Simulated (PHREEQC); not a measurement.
Part of a PHREEQC output (ion-association model, wateq4f.dat) (species under 1e-09 mol/kgw left out):

```
Initial solution 1.

-----------------------------Solution composition------------------------------

	Elements           Molality       Moles

	C(4)              5.100e-02   5.100e-02
	N(-3)             1.500e-02   1.500e-02
	Na                1.020e-01   1.020e-01

----------------------------Description of solution----------------------------

                                       pH  =  11.343      Charge balance
                                       pe  =   4.000
                        Activity of water  =   0.997
                 Ionic strength (mol/kgw)  =   1.206e-01
                       Mass of water (kg)  =   1.000e+00
                 Total alkalinity (eq/kg)  =   1.170e-01
                       Total CO2 (mol/kg)  =   5.100e-02
                       Temperature (°C)  =  20.00
                  Electrical balance (eq)  =   1.077e-13
 Percent error, 100*(Cat-|An|)/(Cat+|An|)  =   0.00
                               Iterations  =   9
                                  Total H  = 1.110614e+02
                                  Total O  = 5.566121e+01

----------------------------Distribution of species----------------------------

                                               Log       Log       Log    mole V
   Species          Molality    Activity  Molality  Activity     Gamma  cm³/mol

   OH-             1.990e-03   1.490e-03    -2.701    -2.827    -0.126     (0)
   H2O             5.551e+01   9.974e-01     1.744    -0.001     0.000     18.05
C(4)          5.100e-02
   CO3-2           3.384e-02   1.242e-02    -1.471    -1.906    -0.435     (0)
   NaCO3-          1.539e-02   1.198e-02    -1.813    -1.921    -0.109     (0)
   HCO3-           1.722e-03   1.341e-03    -2.764    -2.873    -0.109     (0)
   NaHCO3          4.908e-05   5.046e-05    -4.309    -4.297     0.012     (0)
   CO2             1.431e-08   1.472e-08    -7.844    -7.832     0.012     (0)
N(-3)         1.500e-02
   NH3             1.478e-02   1.478e-02    -1.830    -1.830     0.000     (0)
   NH4+            2.186e-04   1.689e-04    -3.660    -3.772    -0.112     (0)
Na            1.020e-01
   Na+             8.656e-02   6.694e-02    -1.063    -1.174    -0.112     (0)
   NaCO3-          1.539e-02   1.198e-02    -1.813    -1.921    -0.109     (0)
   NaHCO3          4.908e-05   5.046e-05    -4.309    -4.297     0.012     (0)

------------------------------Saturation indices-------------------------------

  Phase               SI** log IAP   log K(293 K,   1 atm)

  CO2(g)           -6.43     -7.83   -1.41  CO2
  H2(g)           -30.69    -33.81   -3.13  H2
  H2O(g)           -1.64     -0.00    1.64  H2O
  Nahcolite        -3.45     -4.05   -0.59  NaHCO3
  Natron           -2.76     -4.27   -1.51  Na2CO3:10H2O
  NH3(g)           -3.70     -1.83    1.87  NH3
  O2(g)           -23.54    -26.40   -2.85  O2
  Thermonatrite    -4.42     -4.26    0.16  Na2CO3:H2O
  Trona            -7.73     -8.30   -0.57  NaHCO3:Na2CO3:2H2O

**For a gas, SI = log10(fugacity). Fugacity = pressure * phi / 1 atm.
  For ideal gases, phi = 1.
```

What share of the N does its main species hold, and what mean charge does dissolved N carry?

NH3 holds 99 % of the N; over all its species the charge per N is 0.01.

Precipitation was switched off in this run. Complexes and solids missing from the database can't appear. Carbamate, which ammonia and carbonate form, is missing from the database. Rows of some solids may be left out of the saturation table. The pe isn't typed and stays at its default of 4, so the indices of metals, sulfur and redox gases mean little.
